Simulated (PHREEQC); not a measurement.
Part of a PHREEQC output (ion-association model, phreeqc.dat) (species under 1e-09 mol/kgw left out):

```
Initial solution 1.

-----------------------------Solution composition------------------------------

	Elements           Molality       Moles

	Br                1.800e-02   1.800e-02
	Cl                3.000e-02   3.000e-02
	Na                3.880e-01   3.880e-01
	S(6)              1.700e-01   1.700e-01

----------------------------Description of solution----------------------------

                                       pH  =   7.242      Charge balance
                                       pe  =   4.000
    Specific Conductance (µS/cm,  25°C)  = 25883
                        Density (g/cm³)  =   1.02084
                               Volume (L)  =   1.00677
                        Activity of water  =   0.990
                 Ionic strength (mol/kgw)  =   4.655e-01
                       Mass of water (kg)  =   1.000e+00
                 Total alkalinity (eq/kg)  =  -1.773e-14
                       Temperature (°C)  =  25.00
                  Electrical balance (eq)  =   6.963e-10
 Percent error, 100*(Cat-|An|)/(Cat+|An|)  =   0.00
                               Iterations  =   4
                                  Total H  = 1.110124e+02
                                  Total O  = 5.618622e+01

----------------------------Distribution of species----------------------------

                                               Log       Log       Log    mole V
   Species          Molality    Activity  Molality  Activity     Gamma  cm³/mol

   OH-             2.740e-07   1.749e-07    -6.562    -6.757    -0.195     -2.99
   H+              7.477e-08   5.733e-08    -7.126    -7.242    -0.115      0.00
   H2O             5.551e+01   9.905e-01     1.744    -0.004     0.000     18.07
Br            1.800e-02
   Br-             1.800e-02   1.115e-02    -1.745    -1.953    -0.208     25.12
Cl            3.000e-02
   Cl-             3.000e-02   1.964e-02    -1.523    -1.707    -0.184     18.67
Na            3.880e-01
   Na+             3.418e-01   2.455e-01    -0.466    -0.610    -0.144     -0.66
   NaSO4-          4.625e-02   3.219e-02    -1.335    -1.492    -0.157     19.84
S(6)          1.700e-01
   SO4-2           1.238e-01   2.615e-02    -0.907    -1.582    -0.675     16.97
   NaSO4-          4.625e-02   3.219e-02    -1.335    -1.492    -0.157     19.84
   HSO4-           1.992e-07   1.458e-07    -6.701    -6.836    -0.136     40.85

------------------------------Saturation indices-------------------------------

  Phase               SI** log IAP   log K(298 K,   1 atm)

  H2(g)           -22.53    -25.63   -3.10  H2
  H2O(g)           -1.51     -0.00    1.50  H2O
  Halite           -3.89     -2.32    1.57  NaCl
  O2(g)           -38.23    -41.12   -2.89  O2

**For a gas, SI = log10(fugacity). Fugacity = pressure * phi / 1 atm.
  For ideal gases, phi = 1.
```

What share of the Na does its main species hold, and what mean charge does dissolved Na carry?

Na+ holds 88 % of the Na; over all its species the charge per Na is 0.76.

Precipitation was switched off in this run. Complexes and solids missing from the database can't appear. Rows of some solids may be left out of the saturation table. The pe isn't typed and stays at its default of 4, so the indices of metals, sulfur and redox gases mean little.
